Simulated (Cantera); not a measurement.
Standard-state values (1 bar) from the NASA 1993 polynomials, evaluated with Cantera. Values are per mole of reaction as written; species without (g) are pure solids or liquids, kept so even where they would boil at 1 bar. VO: taken at fixed stoichiometry.

2 H(g) + 2 V2O4 → 2 V2O3 + H2O2(g)

| T (K) | ΔH° (kJ) | ΔS° (J/K) | ΔG° (kJ) | log10 K |
|---|---|---|---|---|
| 300 | -155.5 | -5.7 | -153.8 | 26.78 |
| 500 | -179.3 | -73.1 | -142.7 | 14.91 |
| 550 | ? | ? | ? | ? |
| 600 | -182.3 | -78.6 | -135.1 | 11.76 |
| 650 | ? | ? | ? | ? |
| 700 | -185.3 | -83.2 | -127.0 | 9.48 |
| 750 | -186.8 | -85.3 | -122.8 | 8.55 |
| 800 | -188.2 | -87.1 | -118.5 | 7.74 |
| 850 | -189.6 | -88.8 | -114.1 | 7.01 |
| 900 | -191.0 | -90.4 | -109.6 | 6.36 |
| 950 | -192.3 | -91.8 | -105.1 | 5.78 |
| 1000 | -193.6 | -93.1 | -100.4 | 5.25 |

Q: Fill in the missing entries.

A: 
- 550, ΔH° (kJ): -180.8
- 550, ΔS° (J/K): -76.0
- 550, ΔG° (kJ): -139.0
- 550, log10 K: 13.20
- 650, ΔH° (kJ): -183.8
- 650, ΔS° (J/K): -81.0
- 650, ΔG° (kJ): -131.1
- 650, log10 K: 10.54
